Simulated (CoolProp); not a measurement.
The fluid at 298.15 K and 0.00618 MPa is throttled through a valve to 0.00431 MPa with no heat exchange. The same conditions are run with several fluids, on thermodynamics alone (safety and materials aside).

The numbers come from the reference Helmholtz-energy equation of state of each fluid (tetrahydrofuran: Fiedler 2023; n-perfluoropentane: Gao 2022; cis-2-butene: Lemmon 2005; CF3OCH3 (HFE-143m): Akasaka 2012; sulfur dioxide: Gao 2016) in CoolProp.

| fluid | temperature change (K) | final density (kg/m³) |
|---|---|---|
| tetrahydrofuran | -0.1 | 0.126 |
| n-perfluoropentane | -0.0 | 0.502 |
| cis-2-butene | -0.1 | 0.0977 |
| CF3OCH3 (HFE-143m) | -0.0 | 0.174 |
| sulfur dioxide | -0.1 | 0.111 |
